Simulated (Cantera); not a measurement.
**Reactions in the system H-N-O-V**

Standard-state values (1 bar) from the NASA 1993 polynomials, evaluated with Cantera. Values are per mole of reaction as written; species without (g) are pure solids or liquids, kept so even where they would boil at 1 bar. VO: taken at fixed stoichiometry.

3 NO2(g) + 10 VO + 9 OH(g) ⇌ 5 V2O5 + 3 NH3(g)

```tsv
T (K)	ΔH° (kJ)	ΔS° (J/K)	ΔG° (kJ)	log10 K	condensed phases
300	-4029.9	-1534.1	-3569.7	621.52	VO(s), V2O5(s)
973	-3689.4	-1174.3	-2546.8	136.72	VO(s), V2O5(l)
1023	-3685.2	-1170.1	-2488.2	127.05	VO(s), V2O5(l)
1073	-3681.5	-1166.5	-2429.8	118.28	VO(s), V2O5(l)
1123	-3678.1	-1163.5	-2371.5	110.31	VO(s), V2O5(l)
1173	-3675.2	-1160.9	-2313.4	103.02	VO(s), V2O5(l)
1223	-3672.7	-1158.8	-2255.4	96.33	VO(s), V2O5(l)
```
